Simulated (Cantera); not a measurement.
Input (Python, Cantera) and output of one run.

```python
import numpy as np
import cantera as ct

gas_names = """
    C CCL CCLF3 CCL2 CCL2F2 CCL3 CCL3F CCL4 CF CF2 CF3 CF4 CH CHCL CHCLF2 CHCL2F CHCL3 CHF3 CH2 CH2CLF
    CH2CL2 CH2F2 CH3 CH3CL CH3F CH4 C2 C2CL2 C2CL4 C2CL6 C2F2 C2F4 C2H C2HCL C2HF C2H2,acetylene
    C2H2,vinylidene C2H3,vinyl C2H4 C2H5 C2H6 C3 C3H3,propargyl C3H4,allene C3H4,propyne C3H4,cyclo-
    C3H5,allyl C3H6,propylene C3H6,cyclo- C3H7,n-propyl C3H7,i-propyl C3H8 C4 C4H2 C4H4,1,3-cyclo-
    C4H6,butadiene C4H6,2-butyne C4H6,cyclo- C4H8,1-butene C4H8,cis2-buten C4H8,tr2-butene
    C4H8,isobutene C4H8,cyclo- C4H9,n-butyl C4H9,i-butyl C4H9,s-butyl C4H9,t-butyl C4H10,isobutane
    C4H10,n-butane C5 C5H6,1,3cyclo- C5H8,cyclo- C5H10,1-pentene C5H10,cyclo- C5H11,pentyl
    C5H11,t-pentyl C5H12,n-pentane C5H12,i-pentane CH3C(CH3)2CH3 C6H2 C6H5,phenyl C6H6 C6H10,cyclo-
    C6H12,1-hexene C6H12,cyclo- C6H13,n-hexyl C7H7,benzyl C7H8 C7H14,1-heptene C7H15,n-heptyl
    C7H16,n-heptane C8H8,styrene C8H10,ethylbenz C8H16,1-octene C8H17,n-octyl C8H18,isooctane
    C8H18,n-octane C9H19,n-nonyl C10H8,naphthale C10H21,n-decyl C12H9,o-bipheny C12H10,bipheny CL CLF
    CLF3 CL2 F F2 H HCL HF H2 H2F2 H3F3 H4F4 H5F5 H6F6 H7F7
""".split()
cond_names = """
    C(gr) C6H6(L) C7H8(L) C8H18(L),n-octa
""".split()


def load(file, names, dense=False):
    # The tables refer to 1 bar. Condensed volumes are neglected.
    table = {s.name: s for s in ct.Species.list_from_file(file)}
    out = []
    for n in names:
        d = dict(table[n].input_data)
        d["thermo"] = dict(d["thermo"], **{"reference-pressure": 1e5})
        if dense:
            d["equation-of-state"] = {"model": "constant-volume", "density": "1e6 g/cm^3"}
        out.append(ct.Species.from_dict(d))
    return out


gas = ct.Solution(thermo="ideal-gas", species=load("nasa_gas.yaml", gas_names))
cond = {s.name: ct.Solution(thermo="fixed-stoichiometry", species=[s], name=s.name)
        for s in load("nasa_condensed.yaml", cond_names, dense=True)}
atoms = {
    'CHF3': {'C': 1, 'H': 1, 'F': 3},
    'HCl': {'H': 1, 'CL': 1},
    'H2': {'H': 2},
}
top_T = {'C(gr)': 4500}  # K; cautious upper limits of use, not melting points


def equilibrate(T, P, feed):
    n = {}
    for name, mol in feed.items():
        for a, k in atoms[name].items():
            n[a] = n.get(a, 0.0) + k * mol
    gas.TPX = T, P, n
    mass = sum(n.values()) * gas.mean_molecular_weight
    gas.equilibrate("TP")
    valid = [c for c in cond.values() if c.min_temp <= T <= top_T.get(c.name, c.max_temp)]
    mix = ct.Mixture([(gas, mass / gas.mean_molecular_weight)] + [(c, 0.0) for c in valid])
    mix.T, mix.P = T, P
    mix.equilibrate("TP", solver="vcs", rtol=1e-11, max_steps=5000)
    return mix


results = []
feed = {'CHF3': 1, 'HCl': 0.63, 'H2': 0.32}  # mol
P = 150  # Pa
for T in [2425, 2500, 2575, 2650, 2725, 2800, 2875]:
    mix = equilibrate(T, P, feed)
    results.append((T, P, feed, dict(zip(mix.species_names, mix.species_moles))))
    x = sorted(zip(gas.X, gas.species_names), reverse=True)
    print(f"T = {T:g} K  P = {P:g} Pa  gas = {mix.phase_moles(0):.4g} mol")
    print("   x: " + "  ".join(f"{s} {v:.3e}" for v, s in x if v > 0.0001))
    print("   condensed (mol): " + ("  ".join(f"{mix.phase(i).name} {mix.phase_moles(i):.4g}"
          for i in range(1, mix.n_phases) if mix.phase_moles(i) > 1e-12) or "none"))
```

It prints:

```
T = 2425 K  P = 150 Pa  gas = 3.6 mol
   x: HF 6.278e-01  F 1.815e-01  CL 1.735e-01  CF2 9.644e-03  CF 4.669e-03  HCL 1.442e-03  H 1.262e-03
   condensed (mol): C(gr) 0.9471
T = 2500 K  P = 150 Pa  gas = 3.62 mol
   x: HF 6.224e-01  F 1.880e-01  CL 1.723e-01  CF 6.141e-03  CF2 6.032e-03  H 2.914e-03  HCL 1.686e-03  C3 3.314e-04  C 1.110e-04
   condensed (mol): C(gr) 0.9516
T = 2575 K  P = 150 Pa  gas = 3.645 mol
   x: HF 6.143e-01  F 1.932e-01  CL 1.709e-01  CF 7.890e-03  H 6.422e-03  CF2 3.824e-03  HCL 1.954e-03  C3 1.028e-03  C 3.018e-04
   condensed (mol): C(gr) 0.9441
T = 2650 K  P = 150 Pa  gas = 3.685 mol
   x: HF 6.001e-01  F 1.989e-01  CL 1.687e-01  H 1.335e-02  CF 1.002e-02  C3 2.983e-03  CF2 2.501e-03  HCL 2.203e-03  C 7.755e-04  C2 2.828e-04  H2 1.217e-04
   condensed (mol): C(gr) 0.9153
T = 2725 K  P = 150 Pa  gas = 3.763 mol
   x: HF 5.745e-01  F 2.067e-01  CL 1.650e-01  H 2.581e-02  CF 1.269e-02  C3 8.148e-03  HCL 2.365e-03  C 1.891e-03  CF2 1.711e-03  C2 7.840e-04  H2 2.567e-04
   condensed (mol): C(gr) 0.8389
T = 2800 K  P = 150 Pa  gas = 3.916 mol
   x: HF 5.304e-01  F 2.172e-01  CL 1.585e-01  H 4.576e-02  C3 2.105e-02  CF 1.606e-02  C 4.393e-03  HCL 2.355e-03  C2 2.055e-03  CF2 1.226e-03  H2 4.692e-04  C5 2.013e-04  C2H 1.927e-04
   condensed (mol): C(gr) 0.6454
T = 2875 K  P = 150 Pa  gas = 4.226 mol
   x: HF 4.596e-01  F 2.283e-01  CL 1.470e-01  H 7.343e-02  C3 5.166e-02  CF 2.013e-02  C 9.763e-03  C2 5.120e-03  HCL 2.106e-03  CF2 8.978e-04  H2 7.225e-04  C5 6.369e-04  C2H 4.455e-04  C4 1.204e-04
   condensed (mol): C(gr) 0.152
```

Equilibrium computed with Cantera from the NASA thermochemical tables; the gas is ideal and each condensed phase is pure.
